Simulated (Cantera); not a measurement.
Adiabatic ignition

An adiabatic, constant-pressure homogeneous reactor starts with C2H4 : O2 : N2 = 1 : 1.58 : 5.94 (molar parts), equivalence ratio 1.9, at 1725 K and 0.340 bar.

Model: GRI-Mech 3.0 (53 species, 325 reactions), integrated in Cantera. GRI-Mech 3.0 was tuned for natural gas; its chemistry of ethylene as a main component is partial and can be far from experiment. Above 3000 K some thermodynamic fits are extrapolated.

```tsv
t (s)	T (K)	x C2H4	x O2	x C2H6	x H2O	x NO2
2.00e-6	1725	0.117	0.185	<1e-12	3.04e-8	<1e-12
8.12e-6	1724	0.117	0.185	1.94e-11	1.84e-6	<1e-12
3.30e-5	1947	0.0574	0.131	2.00e-5	0.0263	1.40e-9
0.000134	3003	<1e-12	0.000282	<1e-12	0.0858	2.86e-8
0.000544	2911	<1e-12	0.000565	<1e-12	0.0813	3.37e-8
0.00221	2813	<1e-12	0.000901	<1e-12	0.0767	4.50e-8
0.00896	2798	<1e-12	0.000934	<1e-12	0.0759	5.49e-8
0.0364	2798	<1e-12	0.000934	<1e-12	0.0759	5.50e-8
0.148	2798	<1e-12	0.000934	<1e-12	0.0759	5.50e-8
0.600	2798	<1e-12	0.000934	<1e-12	0.0759	5.50e-8
```
x: mole fraction; the columns are a selection and need not sum to one.

The time of steepest temperature rise is 42.3 µs. The temperature at 0.600 s is 2798 K and the equilibrium temperature comes out as 2798 K. The x(C2H4) at 0.600 s comes out as <1e-12 (gas-phase equilibrium <1e-12). The x(O2) at 0.600 s is 0.000934 (gas-phase equilibrium 0.000934) and the x(C2H6) at 0.600 s comes out as <1e-12 (gas-phase equilibrium <1e-12).
